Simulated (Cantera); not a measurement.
What does this Cantera script print?

```python
import numpy as np
import cantera as ct

gas_names = """
    C CN C2 CCN CNC C2N2 C3 C4 C4N2 C5 N N2 Si SiC SiC2 SiN Si2 Si2C Si2N Si3
""".split()
cond_names = """
    C(gr) Si(cr) Si(L) SiC(b) Si3N4(a)
""".split()


# ... load() reads the species with a 1 bar reference pressure and builds the phases ...
atoms = {
    'Si3N4': {'Si': 3, 'N': 4},
    'C': {'C': 1},
    'N2': {'N': 2},
    'Si': {'Si': 1},
}
top_T = {'C(gr)': 4500, 'SiC(b)': 3050, 'Si3N4(a)': 2400}  # K; cautious upper limits of use, not melting points


# ... equilibrate(T, P, feed) seeds the gas with the atoms and calls Mixture.equilibrate('TP', solver="vcs", rtol=1e-11, max_steps=5000) ...
results = []
feed = {'Si3N4': 1, 'C': 0.036, 'N2': 0.49, 'Si': 0.099}  # mol
for P in [1, 5.6, 32, 180, 1000, 5600, 32000, 180000, 1000000]:
    for T in [1775, 1850, 1925, 2000, 2075, 2150, 2225, 2300, 2375, 2450]:
        mix = equilibrate(T, P, feed)
        results.append((T, P, feed, dict(zip(mix.species_names, mix.species_moles))))

for T, P, feed, n in results:
    print(f"{T:7g} {P:10.4g}  " + (" + ".join(c for c in cond_names if n.get(c, 0) > 1e-12) or "gas only"))
```

Output:

```
   1775          1  Si(L) + SiC(b)
   1850          1  gas only
   1925          1  gas only
   2000          1  gas only
   2075          1  gas only
   2150          1  gas only
   2225          1  gas only
   2300          1  gas only
   2375          1  gas only
   2450          1  gas only
   1775        5.6  Si(L) + SiC(b)
   1850        5.6  Si(L) + SiC(b)
   1925        5.6  Si(L) + SiC(b)
   2000        5.6  gas only
   2075        5.6  gas only
   2150        5.6  gas only
   2225        5.6  gas only
   2300        5.6  gas only
   2375        5.6  gas only
   2450        5.6  gas only
   1775         32  Si(L) + SiC(b)
   1850         32  Si(L) + SiC(b)
   1925         32  Si(L) + SiC(b)
   2000         32  Si(L) + SiC(b)
   2075         32  Si(L)
   2150         32  gas only
   2225         32  gas only
   2300         32  gas only
   2375         32  gas only
   2450         32  gas only
   1775        180  Si(L) + SiC(b)
   1850        180  Si(L) + SiC(b)
   1925        180  Si(L) + SiC(b)
   2000        180  Si(L) + SiC(b)
   2075        180  Si(L) + SiC(b)
   2150        180  Si(L) + SiC(b)
   2225        180  Si(L)
   2300        180  Si(L)
   2375        180  gas only
   2450        180  gas only
   1775       1000  SiC(b) + Si3N4(a)
   1850       1000  Si(L) + SiC(b)
   1925       1000  Si(L) + SiC(b)
   2000       1000  Si(L) + SiC(b)
   2075       1000  Si(L) + SiC(b)
   2150       1000  Si(L) + SiC(b)
   2225       1000  Si(L) + SiC(b)
   2300       1000  Si(L) + SiC(b)
   2375       1000  Si(L)
   2450       1000  Si(L)
   1775       5600  SiC(b) + Si3N4(a)
   1850       5600  SiC(b) + Si3N4(a)
   1925       5600  Si(L) + SiC(b)
   2000       5600  Si(L) + SiC(b)
   2075       5600  Si(L) + SiC(b)
   2150       5600  Si(L) + SiC(b)
   2225       5600  Si(L) + SiC(b)
   2300       5600  Si(L) + SiC(b)
   2375       5600  Si(L) + SiC(b)
   2450       5600  Si(L) + SiC(b)
   1775    3.2e+04  SiC(b) + Si3N4(a)
   1850    3.2e+04  SiC(b) + Si3N4(a)
   1925    3.2e+04  SiC(b) + Si3N4(a)
   2000    3.2e+04  SiC(b) + Si3N4(a)
   2075    3.2e+04  Si(L) + SiC(b)
   2150    3.2e+04  Si(L) + SiC(b)
   2225    3.2e+04  Si(L) + SiC(b)
   2300    3.2e+04  Si(L) + SiC(b)
   2375    3.2e+04  Si(L) + SiC(b)
   2450    3.2e+04  Si(L) + SiC(b)
   1775    1.8e+05  SiC(b) + Si3N4(a)
   1850    1.8e+05  SiC(b) + Si3N4(a)
   1925    1.8e+05  SiC(b) + Si3N4(a)
   2000    1.8e+05  SiC(b) + Si3N4(a)
   2075    1.8e+05  SiC(b) + Si3N4(a)
   2150    1.8e+05  SiC(b) + Si3N4(a)
   2225    1.8e+05  Si(L) + SiC(b)
   2300    1.8e+05  Si(L) + SiC(b)
   2375    1.8e+05  Si(L) + SiC(b)
   2450    1.8e+05  Si(L) + SiC(b)
   1775      1e+06  C(gr) + Si3N4(a)
   1850      1e+06  C(gr) + Si3N4(a)
   1925      1e+06  C(gr) + Si3N4(a)
   2000      1e+06  SiC(b) + Si3N4(a)
   2075      1e+06  SiC(b) + Si3N4(a)
   2150      1e+06  SiC(b) + Si3N4(a)
   2225      1e+06  SiC(b) + Si3N4(a)
   2300      1e+06  SiC(b) + Si3N4(a)
   2375      1e+06  Si(L) + SiC(b)
   2450      1e+06  Si(L) + SiC(b)
```

Equilibrium computed with Cantera from the NASA thermochemical tables; the gas is ideal and each condensed phase is pure. Mutual solubility and eutectic melting of coexisting phases are not modelled.
